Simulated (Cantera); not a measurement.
A closed system holds: 1 mol CHF3, 0.45 mol Si, at 2175 K and 33.8 Torr.

These are equilibrium values from Cantera (NASA tables, ideal gas, pure condensed phases), not measurements of a reactor. Candidate condensed phases: C, C6H6, C7H8, C8H18, Si, SiC; 113 gas species. The tables' values for SiF3 are old estimates; treat these amounts as uncertain. Gases not in the tables: C2F6 and larger saturated fluorocarbons. The numbers say what is thermodynamically allowed, not how fast it happens.

Base state: HF 0.649, SiF4 0.292, CF2 0.0243, F 0.0188, CF4 0.0150, CF3 0.000800, SiF3 0.000202, CF 0.000192 (mole fractions); condensed: C(graphite).

Question: What changes in the equilibrium state with this change: temperature from 2175 K to 2073.15 K?

Answer: 
| species | before | after |
|---|---|---|
| HF | 0.649 | 0.657 |
| SiF4 | 0.292 | 0.296 |
| CF4 | 0.0150 | 0.0231 |
| CF2 | 0.0243 | 0.0143 |
| F | 0.0188 | 0.00883 |
| CF | 0.000192 | 5.80e-5 |
| SiF3 | 0.000202 | 8.35e-5 |
| H | 1.45e-5 | 6.28e-6 |
| CF3 | 0.000800 | 0.000601 |
| C(graphite), mol | 0.938 | 0.942 |

Question: What changes in the equilibrium state with this change: 0.038 mol HCl added?

Answer: 
| species | before | after |
|---|---|---|
| HF | 0.649 | 0.647 |
| SiF4 | 0.292 | 0.281 |
| Cl | 0 | 0.0227 |
| CF4 | 0.0150 | 0.0105 |
| CF2 | 0.0243 | 0.0204 |
| F | 0.0188 | 0.0172 |
| HCl | 0 | 0.000927 |
| ClF | 0 | 1.66e-5 |
| Cl2 | 0 | 1.25e-5 |
| CF3 | 0.000800 | 0.000615 |
| CF | 0.000192 | 0.000176 |
| C(graphite), mol | 0.938 | 0.949 |
